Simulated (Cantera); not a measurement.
What does this Cantera script print?

```python
import numpy as np
import cantera as ct

gas_names = """
    H2 H2O2 NO N2O O
""".split()
cond_names = """
    V2O3(s) V2O3(L) V(cr) V(L) VO(s) VO(L) V2O5(s) V2O5(L)
""".split()


# ... load() reads the species with a 1 bar reference pressure and builds the phases ...
species = {s.name: s for s in load("nasa_gas.yaml", gas_names) + load("nasa_condensed.yaml", cond_names)}
# Each term lists the table entries of one substance; the one whose range holds T is used.
reactions = {
    '2 V2O3 + 3 H2(g) = 4 V + 3 H2O2(g)':
        [(-2, ['V2O3(s)', 'V2O3(L)']), (-3, ['H2']), (4, ['V(cr)', 'V(L)']), (3, ['H2O2'])],
    '2 NO(g) + V = N2O(g) + VO':
        [(-2, ['NO']), (-1, ['V(cr)', 'V(L)']), (1, ['N2O']), (1, ['VO(s)', 'VO(L)'])],
    'V2O5 = V2O3 + 2 O(g)':
        [(-1, ['V2O5(s)', 'V2O5(L)']), (1, ['V2O3(s)', 'V2O3(L)']), (2, ['O'])],
}


def pick(names, T):
    return next(species[n] for n in names if species[n].thermo.min_temp <= T <= species[n].thermo.max_temp)


results = []
for label, terms in reactions.items():
    print(label)
    print("     T/K   dH/kJ  dS/(J/K)   dG/kJ   log10 K")
    for T in [300, 748, 798, 848, 898, 948, 998]:
        used = [(nu, pick(names, T)) for nu, names in terms]
        dH = sum(nu * s.thermo.h(T) for nu, s in used) / 1e6
        dS = sum(nu * s.thermo.s(T) for nu, s in used) / 1e3
        dG = dH - T * dS / 1e3
        logK = -dG * 1e6 / (ct.gas_constant * T * np.log(10))
        results.append((label, T, dH, dS, dG, logK, [s.name for _, s in used]))
        print(f"{T:8g} {dH:8.1f} {dS:8.1f} {dG:8.1f} {logK:8.2f}")
```

It prints:

```
2 V2O3 + 3 H2(g) = 4 V + 3 H2O2(g)
     T/K   dH/kJ  dS/(J/K)   dG/kJ   log10 K
     300   2028.5    230.5   1959.4  -341.15
     748   1995.4    162.5   1873.8  -130.85
     798   1992.2    158.3   1865.8  -122.13
     848   1989.0    154.5   1858.0  -114.45
     898   1986.0    151.0   1850.4  -107.63
     948   1983.0    147.7   1842.9  -101.54
     998   1980.0    144.7   1835.6   -96.07
2 NO(g) + V = N2O(g) + VO
     T/K   dH/kJ  dS/(J/K)   dG/kJ   log10 K
     300   -532.7   -191.4   -475.3    82.76
     748   -528.5   -183.8   -391.0    27.31
     798   -527.8   -182.8   -381.9    25.00
     848   -527.0   -181.9   -372.8    22.96
     898   -526.2   -181.0   -363.7    21.15
     948   -525.3   -180.1   -354.7    19.54
     998   -524.5   -179.2   -345.7    18.09
V2O5 = V2O3 + 2 O(g)
     T/K   dH/kJ  dS/(J/K)   dG/kJ   log10 K
     300    830.2    289.8    743.3  -129.41
     748    832.5    295.8    611.2   -42.68
     798    832.4    295.6    596.4   -39.04
     848    832.2    295.5    581.7   -35.83
     898    832.0    295.3    566.9   -32.97
     948    767.3    226.6    552.5   -30.44
     998    766.7    226.0    541.2   -28.32
```

Standard-state values (1 bar) from the NASA 1993 polynomials, evaluated with Cantera. VO: taken at fixed stoichiometry. Condensed species are held in their standard states even where they would react or evaporate.
